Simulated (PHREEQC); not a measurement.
PHREEQC input (ion-association model, phreeqc.dat):

```
SOLUTION 1
  temp 80
  units mol/kgw
  pH 7 charge
  P 0.0065
  K 0.0065
  Na 0.084
END
```

Output:

```
Initial solution 1.

-----------------------------Solution composition------------------------------

	Elements           Molality       Moles

	K                 6.500e-03   6.500e-03
	Na                8.400e-02   8.400e-02
	P                 6.500e-03   6.500e-03

----------------------------Description of solution----------------------------

                                       pH  =  11.327      Charge balance
                                       pe  =   4.000
    Specific Conductance (µS/cm,  80°C)  = 41068
                        Density (g/cm³)  =   0.97599
                               Volume (L)  =   1.02877
                        Activity of water  =   0.997
                 Ionic strength (mol/kgw)  =   1.034e-01
                       Mass of water (kg)  =   1.000e+00
                 Total alkalinity (eq/kg)  =   8.400e-02
                       Temperature (°C)  =  80.00
                  Electrical balance (eq)  =  -3.124e-11
 Percent error, 100*(Cat-|An|)/(Cat+|An|)  =  -0.00
                               Iterations  =  12
                                  Total H  = 1.110897e+02
                                  Total O  = 5.560633e+01

----------------------------Distribution of species----------------------------

                                               Log       Log       Log    mole V
   Species          Molality    Activity  Molality  Activity     Gamma  cm³/mol

   OH-             7.412e-02   5.456e-02    -1.130    -1.263    -0.133     -4.08
   H+              5.833e-12   4.711e-12   -11.234   -11.327    -0.093      0.00
   H2O             5.551e+01   9.971e-01     1.744    -0.001     0.000     18.54
H(0)          1.932e-34
   H2              9.662e-35   9.894e-35   -34.015   -34.005     0.010     28.57
K             6.500e-03
   K+              6.488e-03   4.793e-03    -2.188    -2.319    -0.131     10.27
   KHPO4-          1.201e-05   9.204e-06    -4.920    -5.036    -0.116     35.96
Na            8.400e-02
   Na+             8.384e-02   6.378e-02    -1.077    -1.195    -0.119      0.46
   NaHPO4-         1.599e-04   1.225e-04    -3.796    -3.912    -0.116     45.19
   NaOH            3.398e-13   3.480e-13   -12.469   -12.458     0.010     (0)
O(0)          7.996e-10
   O2              3.998e-10   4.094e-10    -9.398    -9.388     0.010     33.17
P             6.500e-03
   PO4-3           3.382e-03   2.383e-04    -2.471    -3.623    -1.152    -27.00
   HPO4-2          2.946e-03   9.848e-04    -2.531    -3.007    -0.476      4.57
   NaHPO4-         1.599e-04   1.225e-04    -3.796    -3.912    -0.116     45.19
   KHPO4-          1.201e-05   9.204e-06    -4.920    -5.036    -0.116     35.96
   H2PO4-          7.518e-08   5.760e-08    -7.124    -7.240    -0.116     32.00
   H3PO4           6.786e-17   6.949e-17   -16.168   -16.158     0.010     49.08

------------------------------Saturation indices-------------------------------

  Phase               SI** log IAP   log K(353 K,   1 atm)

  H2(g)           -30.88    -34.00   -3.13  H2
  H2O(g)           -0.34     -0.00    0.33  H2O
  O2(g)            -6.28     -9.39   -3.11  O2

**For a gas, SI = log10(fugacity). Fugacity = pressure * phi / 1 atm.
  For ideal gases, phi = 1.
```

Precipitation was switched off in this run. Away from 25 °C the constants follow the database's enthalpies or fits; those with neither stay at their 25 °C values. Rows of some solids may be left out of the saturation table. The pe isn't typed and stays at its default of 4, so the indices of metals, sulfur and redox gases mean little. Solids whose constants lack an enthalpy keep their 25 °C log K in the table.
